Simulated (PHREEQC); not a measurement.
Metal-bearing waste water: an equilibrium model

Dissolve 0.012 mol/kgw CuSO4 and 0.00037 mol/kgw NaHCO3 at 25 °C. Closed to the air; pH follows from the charge balance.

The numbers come from PHREEQC with the ion-association model, wateq4f.dat.

**Question.** Give the saturation index SI = log(IAP/K) of Tenorite (CuO), Antlerite (Cu3(OH)4SO4), Brochantite (Cu4(OH)6SO4), Cu(OH)2 (Cu(OH)2), Malachite (Cu2(OH)2CO3), Chalcanthite (CuSO4:5H2O), before anything precipitates. Which could form?

**Answer.** Tenorite +0.86; Antlerite +3.93; Brochantite +5.37; Cu(OH)2 -0.16; Malachite +1.86; Chalcanthite -2.10. Supersaturated: Tenorite, Antlerite, Brochantite, Malachite. (pH 5.43.)

A positive SI says that a solid can form, not how fast.
